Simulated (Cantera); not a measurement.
A freely propagating, adiabatic, planar premixed flame of 8.34 % C2H4, 19.3 % O2, 72.4 % N2, unburnt at 548 K and 7.60 atm; mixture-averaged transport, grid criteria slope 0.08 and curve 0.16, no radiation.

Cantera simulation using GRI-Mech 3.0 (53 species, 325 reactions); the numbers are that mechanism's predictions, not measurements. GRI-Mech 3.0 was tuned for natural gas; its chemistry of ethylene as a main component is partial and can be far from experiment. Burning velocities carry a grid error of a few per cent, more on coarse grids.

Q: Predict: laminar burning velocity; thermal thickness; peak x(CH3); peak x(CH4).

A: 
```json
{
  "laminar_burning_velocity": "161 cm/s",
  "thermal_thickness": "0.0345 mm",
  "peak x(CH3)": "0.00135",
  "peak x(CH4)": "0.00249"
}
```
